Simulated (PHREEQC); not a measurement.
HF is added in steps, without added water, to 1 kg of water holding 0.011 mol/kgw CuSO4 and 0.00019 mol/kgw HBF4, at 25 °C. O2 is buffered at 0.21 atm. CO2 from the air is kept out. Solids allowed: Tenorite, Brochantite, Antlerite, Chalcanthite, CuF2:2H2O. Others were left out.

Base run: PHREEQC, ion-association model, wateq4f.dat. Each further column changes one thing. The table gives HF (mol/kgw).

```
HF added (mol)      base  CuSO4 left out  0.0024 mol/kgw H3BO3 added  HBF4 left out  no solid may form
--------------  --------  --------------  --------------------------  -------------  -----------------
0               0.000215        0.000299                    0.000208              0           0.000215
0.0017           0.00113         0.00136                    0.000872       0.000709            0.00113
0.0034           0.00211         0.00244                     0.00134        0.00180            0.00211
0.0051           0.00318         0.00361                     0.00173        0.00300            0.00318
0.0068           0.00437         0.00489                     0.00210        0.00425            0.00437
0.0085           0.00563         0.00621                     0.00249        0.00552            0.00563
0.0102           0.00690         0.00755                     0.00293        0.00681            0.00690
0.0119           0.00819         0.00889                     0.00345        0.00810            0.00819
0.0136           0.00948          0.0102                     0.00411        0.00940            0.00948
0.0153            0.0108          0.0116                     0.00493         0.0107             0.0108
0.017             0.0121          0.0129                     0.00594         0.0120             0.0121
```

Real BF4- forms and hydrolyses slowly; the run takes it at equilibrium.
